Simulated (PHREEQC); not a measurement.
## Nickel, zinc or cadmium bath (model solution)

A solution holds 0.089 mol/kgw CdCl2, at 25 °C. Closed to the air; pH follows from the charge balance.

The numbers come from PHREEQC with the ion-association model, wateq4f.dat.

Task: Give the saturation index SI = log(IAP/K) of Cd(OH)2 (Cd(OH)2), CdOHCl (CdOHCl), before anything precipitates. Which could form?

Result: Cd(OH)2 -5.02; CdOHCl -1.45. All of them are undersaturated. (pH 5.41.)
